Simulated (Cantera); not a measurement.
# Reactions in the system Fe-H-S

Source: NASA polynomial tables (part measured, part estimated), evaluated in Cantera. Values are per mole of reaction as written; species without (g) are pure solids or liquids, kept so even where they would boil at 1 bar. FeS: taken at fixed stoichiometry.

2 FeS + S2(g) = 2 FeS2

| T (K) | ΔH° (kJ) | ΔS° (J/K) | ΔG° (kJ) | log10 K |
|---|---|---|---|---|
| 300 | -267.9 | -242.3 | -195.2 | 33.99 |
| 723 | -283.8 | -278.0 | -82.8 | 5.98 |
| 773 | -283.8 | -278.0 | -68.8 | 4.65 |
| 823 | -283.6 | -277.9 | -54.9 | 3.49 |
| 873 | -283.4 | -277.5 | -41.1 | 2.46 |
| 923 | -283.0 | -277.1 | -27.2 | 1.54 |

S + FeS = FeS2

```csv
T (K),ΔH° (kJ),ΔS° (J/K),ΔG° (kJ),log10 K,condensed phases
300,-69.8,-39.1,-58.0,10.10,"S(s), FeS(s), FeS2(s)"
723,-86.7,-76.2,-31.6,2.28,"S(l), FeS(s), FeS2(s)"
773,-87.3,-77.0,-27.8,1.88,"S(l), FeS(s), FeS2(s)"
823,-87.9,-77.7,-23.9,1.52,"S(l), FeS(s), FeS2(s)"
873,-88.5,-78.4,-20.0,1.20,"S(l), FeS(s), FeS2(s)"
923,-89.1,-79.1,-16.1,0.91,"S(l), FeS(s), FeS2(s)"
```

H2(g) + FeS2 = FeS + H2S(g)

| T (K) | ΔH° (kJ) | ΔS° (J/K) | ΔG° (kJ) | log10 K |
|---|---|---|---|---|
| 300 | 49.2 | 82.0 | 24.6 | -4.29 |
| 723 | 53.3 | 91.5 | -12.9 | 0.93 |
| 773 | 53.0 | 91.1 | -17.4 | 1.18 |
| 823 | 52.6 | 90.7 | -22.0 | 1.40 |
| 873 | 52.3 | 90.2 | -26.5 | 1.59 |
| 923 | 51.9 | 89.8 | -31.0 | 1.75 |

FeS2 + Fe = 2 FeS

| T (K) | ΔH° (kJ) | ΔS° (J/K) | ΔG° (kJ) | log10 K |
|---|---|---|---|---|
| 300 | -32.1 | 39.6 | -43.9 | 7.65 |
| 723 | -13.4 | 81.1 | -72.0 | 5.20 |
| 773 | -13.1 | 81.5 | -76.1 | 5.14 |
| 823 | -13.0 | 81.6 | -80.2 | 5.09 |
| 873 | -13.1 | 81.5 | -84.2 | 5.04 |
| 923 | -13.4 | 81.1 | -88.3 | 5.00 |
